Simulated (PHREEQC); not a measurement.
# Spent oxide etchant with arsenic or selenium liquor: an equilibrium model

Solution A (2.4 mmol/kgw HF, 0.082 mmol/kgw H2SiF6 and 5.9 mmol/kgw H3AsO4) is mixed with solution B (0.0051 mol Na2HAsO4, 3.3e-05 mol NaOH and 0.00019 mol CaCl2 per kg of water) at 20 °C; shares are by mass of water, 1 kg in all. Oxygen is held at 0.21 atm. The system is closed to CO2. Solids allowed: Fluorite, Portlandite, SiO2(a), Ca3(AsO4)2:4w, Halite. Others were left out.

All values are PHREEQC results (ion-association model, wateq4f.dat), not measurements.

```tsv
share of solution B	pH	Fluorite (mol)	F in solution (mol/kgw)	Ca+2 (mol/kgw)
0	2.42	0	0.00289	0
0.05	2.46	0	0.00275	9.48e-6
0.1	2.51	0	0.00260	1.89e-5
0.15	2.56	0	0.00246	2.84e-5
0.2	2.62	0	0.00231	3.79e-5
0.25	2.68	0	0.00217	4.74e-5
0.3	2.76	0	0.00202	5.68e-5
0.35	2.84	0	0.00188	6.63e-5
0.4	2.94	0	0.00174	7.57e-5
0.45	3.05	1.59e-5	0.00156	6.93e-5
0.5	3.20	3.31e-5	0.00138	6.16e-5
0.55	3.42	4.96e-5	0.00120	5.46e-5
0.6	3.85	6.57e-5	0.00103	4.80e-5
0.65	5.77	7.35e-5	0.000865	4.97e-5
0.7	6.39	6.27e-5	0.000742	7.01e-5
0.75	6.69	4.33e-5	0.000636	9.89e-5
0.8	6.94	1.44e-5	0.000550	0.000137
0.85	7.17	0	0.000434	0.000161
0.9	7.43	0	0.000289	0.000171
0.95	7.81	0	0.000145	0.000180
1	9.33	0	0	0.000190
```

Fluorite from share of solution B = 0.45 (pH 3.05), last present at share of solution B = 0.8.

SiF6-2 is the database's only silicon fluoride. The database has no arsenate complexes of Ca.
